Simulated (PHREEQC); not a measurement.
# Acid mine or pickling water: an equilibrium model

Synthetic water in mg/L, 45 °C, pH 3.83, pe 10.3: Na 53.1; K 23.8; Ca 85.1; Mg 144; Cl 101; S(6) as SO4 770; O(0) (dissolved oxygen) 6.53; Cu(2) 0.6; N(5) as NO3 11.2; Mn(2) 1.02; Sr 16.4; Pb 13.4.

Valence states are taken as typed.

Computed with PHREEQC (ion-association model, phreeqc.dat).

```json
{
  "ionic_strength": "0.0244 mol/kgw",
  "specific_conductance": "2330 µS/cm",
  "total_alkalinity": "-0.244 meq/kg",
  "charge_balance_error": "2.7 %"
}
```

```csv
species,molality,activity,log γ
SO4-2,0.00511,0.00278,-0.264
Mg+2,0.00373,0.00209,-0.252
Cl-,0.00285,0.00243,-0.069
Na+,0.00228,0.00196,-0.066
MgSO4,0.00220,0.00221,0.002
Ca+2,0.00162,0.000893,-0.259
K+,0.000593,0.000506,-0.070
CaSO4,0.000506,0.000509,0.002
O2,0.000204,0.000206,0.002
NO3-,0.000181,0.000153,-0.072
H+,0.000168,0.000148,-0.056
Sr+2,0.000137,7.56e-5,-0.257
```

This is a speciation only: nothing precipitates in the calculation. Saturation is exceeded, for instance for Anglesite, Celestite; the values hold only as long as no solid forms. Constants without temperature data keep their 25 °C values here.
